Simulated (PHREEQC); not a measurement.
PHREEQC input (ion-association model, phreeqc.dat):

```
SOLUTION 1
  temp 20
  units mol/kgw
  pH 7 charge
  K 0.052
  Si 0.0016
  Na 0.4632
  C(4) 0.23
END
```

Output (species under 1e-12 mol/kgw left out):

```
Initial solution 1.

-----------------------------Solution composition------------------------------

	Elements           Molality       Moles

	C(4)              2.300e-01   2.300e-01
	K                 5.200e-02   5.200e-02
	Na                4.632e-01   4.632e-01
	Si                1.600e-03   1.600e-03

----------------------------Description of solution----------------------------

                                       pH  =  12.697      Charge balance
                                       pe  =   4.000
    Specific Conductance (µS/cm,  20°C)  = 28587
                        Density (g/cm³)  =   1.02580
                               Volume (L)  =   1.00170
                        Activity of water  =   0.988
                 Ionic strength (mol/kgw)  =   5.034e-01
                       Mass of water (kg)  =   1.000e+00
                 Total alkalinity (eq/kg)  =   5.152e-01
                       Total CO2 (mol/kg)  =   2.300e-01
                       Temperature (°C)  =  20.00
                  Electrical balance (eq)  =   1.133e-13
 Percent error, 100*(Cat-|An|)/(Cat+|An|)  =   0.00
                               Iterations  =  11
                                  Total H  = 1.110699e+02
                                  Total O  = 5.625576e+01

----------------------------Distribution of species----------------------------

                                               Log       Log       Log    mole V
   Species          Molality    Activity  Molality  Activity     Gamma  cm³/mol

   OH-             5.314e-02   3.370e-02    -1.275    -1.472    -0.198     -3.17
   H2O             5.551e+01   9.885e-01     1.744    -0.005     0.000     18.05
C(4)          2.300e-01
   NaCO3-          1.211e-01   8.906e-02    -0.917    -1.050    -0.134      1.37
   CO3-2           1.087e-01   2.511e-02    -0.964    -1.600    -0.636     -2.91
   HCO3-           1.727e-04   1.197e-04    -3.763    -3.922    -0.159     26.12
   NaHCO3          1.519e-05   1.706e-05    -4.818    -4.768     0.050      1.80
   CO2             5.219e-11   5.860e-11   -10.282   -10.232     0.050     34.19
K             5.200e-02
   K+              5.200e-02   3.355e-02    -1.284    -1.474    -0.190      9.39
Na            4.632e-01
   Na+             3.421e-01   2.462e-01    -0.466    -0.609    -0.143     -0.88
   NaCO3-          1.211e-01   8.906e-02    -0.917    -1.050    -0.134      1.37
   NaHCO3          1.519e-05   1.706e-05    -4.818    -4.768     0.050      1.80
Si            1.600e-03
   H3SiO4-         9.500e-04   6.191e-04    -3.022    -3.208    -0.186     28.45
   H2SiO4-2        6.491e-04   1.500e-04    -3.188    -3.824    -0.636     (0)
   H4SiO4          8.987e-07   1.009e-06    -6.046    -5.996     0.050     52.53

------------------------------Saturation indices-------------------------------

  Phase               SI** log IAP   log K(293 K,   1 atm)

  Chalcedony       -2.38     -5.99   -3.61  SiO2
  CO2(g)           -8.83    -10.23   -1.41  CO2
  H2(g)           -33.43    -36.52   -3.09  H2
  H2O(g)           -1.64     -0.01    1.63  H2O
  O2(g)           -18.13    -20.99   -2.85  O2
  Quartz           -1.93     -5.99   -4.06  SiO2
  SiO2(a)          -3.23     -5.99   -2.75  SiO2

**For a gas, SI = log10(fugacity). Fugacity = pressure * phi / 1 atm.
  For ideal gases, phi = 1.
```

Precipitation was switched off in this run. Complexes and solids missing from the database can't appear. Rows of some solids may be left out of the saturation table. The pe isn't typed and stays at its default of 4, so the indices of metals, sulfur and redox gases mean little.
